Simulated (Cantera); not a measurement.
## Dilute partial oxidation

A perfectly stirred reactor is fed with 0.423 % C₂H₄, 1.28 % O₂, 98.3 % N₂, equivalence ratio 0.99, at 4.93 atm; it is held at 925 K, and followed from long to short residence time.

Cantera simulation using GRI-Mech 3.0 (53 species, 325 reactions); the numbers are that mechanism's predictions, not measurements. GRI-Mech 3.0 was tuned for natural gas; its chemistry of ethylene as a main component is partial and can be far from experiment.

```
τ (s)      x C₂H₄      x O₂     x HCN      x CO    x CH₄      x H     x CH₂
-------  --------  --------  --------  --------  -------  -------  --------
28        9.60e-5  0.000945  6.40e-12  0.000981  3.21e-6  1.23e-8  4.59e-12
9.3      0.000174   0.00152  2.60e-12   0.00158  4.89e-6  1.89e-8  8.87e-12
3.1      0.000314   0.00240  1.27e-12   0.00237  7.26e-6  2.78e-8  1.64e-11
1.0      0.000577   0.00373    <1e-12   0.00325  1.05e-5  3.87e-8  2.97e-11
0.35      0.00100   0.00538    <1e-12   0.00378  1.36e-5  4.83e-8  4.84e-11
0.12      0.00172   0.00751    <1e-12   0.00352  1.52e-5  5.28e-8  6.81e-11
0.040     0.00280    0.0100    <1e-12   0.00210  1.19e-5  4.59e-8  6.29e-11
0.013     0.00388    0.0122    <1e-12  0.000406  3.37e-6  2.35e-8  1.58e-11
0.0045    0.00423    0.0128    <1e-12    <1e-12   <1e-12   <1e-12    <1e-12
0.0015    0.00423    0.0128    <1e-12    <1e-12   <1e-12   <1e-12    <1e-12
0.00050   0.00423    0.0128    <1e-12    <1e-12   <1e-12   <1e-12    <1e-12
```
x: mole fraction; the columns are a selection and need not sum to one.
